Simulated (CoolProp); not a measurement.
The fluid at 293.15 K and 1.8 MPa flows at 6.2 m/s in a round tube of 1 mm bore and 45 µm roughness, fully developed (64/Re and Nu = 3.66 if laminar; Colebrook and Gnielinski if turbulent). The same conditions are run with several fluids, on thermodynamics alone (safety and materials aside).

Values from CoolProp's reference Helmholtz-energy equation of state of each fluid (R507A: Lemmon 2003; o-xylene: Zhou 2012; R245fa: Akasaka 2015; R1234ze(E): Thol 2016; c-C4F8 (RC318): Platzer 1990). The equations of Platzer and Polt are older, rougher fits. Blends and air are pseudo-pure fits.

```
fluid           Reynolds number  Darcy friction factor  pressure drop (Pa/m)  heat-transfer coefficient (W/(m² K))  mass flow (kg/h)
--------------  ---------------  ---------------------  --------------------  ------------------------------------  ----------------
R507A                     47600                 0.0687               1420000                                 36300              18.9
o-xylene                   6640                 0.0717               1210000                                 12800              15.5
R245fa                    19600                 0.0694               1810000                                 24400              23.8
R1234ze(E)                35800                 0.0688               1570000                                 32100              20.8
c-C4F8 (RC318)            23400                 0.0692               2030000                                 21600              26.8
```

Transport values come from each fluid's own correlations; those of R245fa, R1234ze(E), c-C4F8 (RC318) are estimates that may be off by 10 % or more.
